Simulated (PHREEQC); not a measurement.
Predominance of As at 25 °C: total As 6e-06 mol/kgw, Cl 0.017, in an inert sodium salt; pH is set by adding NaOH or an inert acid, and the ionic strength runs from 0.052 to 0.19 mol/kgw over the map. No CO2 enters from the air. The second axis is pe, inside the stability field of water, with full redox equilibrium. The run lets Arsenolite, As_native precipitate or redissolve, and no other solid.  Each point names the form that holds most of the As.

Computed with PHREEQC (ion-association model, wateq4f.dat).

**Question.** Which form predominates at each of these points? (1) pH 2, pe 2 (Eh 0.12 V); (2) pH 13, pe -7 (Eh -0.41 V); (3) pH 4, pe 11 (Eh 0.65 V); (4) pH 1, pe 12.5 (Eh 0.74 V); (5) pH 1, pe 14 (Eh 0.83 V); (6) pH 10, pe 0.5 (Eh 0.03 V); (7) pH 2, pe 5 (Eh 0.30 V).

**Answer.** (1) H3AsO3 (aq); (2) AsO4-3; (3) H2AsO4-; (4) H3AsO4 (aq); (5) H3AsO4 (aq); (6) HAsO4-2; (7) H3AsO3 (aq).

Phases and species missing from the database can't appear, and slow reactions may keep a real system off this map.  Bromine and chlorine redox is not in the database.
